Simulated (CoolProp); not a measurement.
The fluid at 293.15 K and 4.88 MPa is throttled through a valve to 1.85 MPa with no heat exchange. The same conditions are run with several fluids, on thermodynamics alone (safety and materials aside).

Model: reference Helmholtz-energy equation of state of each fluid (octamethyltrisiloxane (MDM): Thol 2017; R1234ze(Z): Akasaka 2019; R1336mzz(E): Akasaka 2023; R124: de Vries 1995; chloromethane (R40): Thol 2014), in CoolProp.

```json
[
 {"fluid": "octamethyltrisiloxane (MDM)", "temperature change (K)": "?", "final density (kg/m³)": "?"},
 {"fluid": "R1234ze(Z)", "temperature change (K)": "+0.8", "final density (kg/m³)": "?"},
 {"fluid": "R1336mzz(E)", "temperature change (K)": "?", "final density (kg/m³)": "?"},
 {"fluid": "R124", "temperature change (K)": "?", "final density (kg/m³)": "?"},
 {"fluid": "chloromethane (R40)", "temperature change (K)": "+0.8", "final density (kg/m³)": "?"}
]
```

**Question.** What belongs in the gaps?

**Answer.** 
- octamethyltrisiloxane (MDM), temperature change (K): +1.4
- octamethyltrisiloxane (MDM), final density (kg/m³): 821
- R1234ze(Z), final density (kg/m³): 1240
- R1336mzz(E), temperature change (K): +0.7
- R1336mzz(E), final density (kg/m³): 1350
- R124, temperature change (K): +0.6
- R124, final density (kg/m³): 1380
- chloromethane (R40), final density (kg/m³): 923
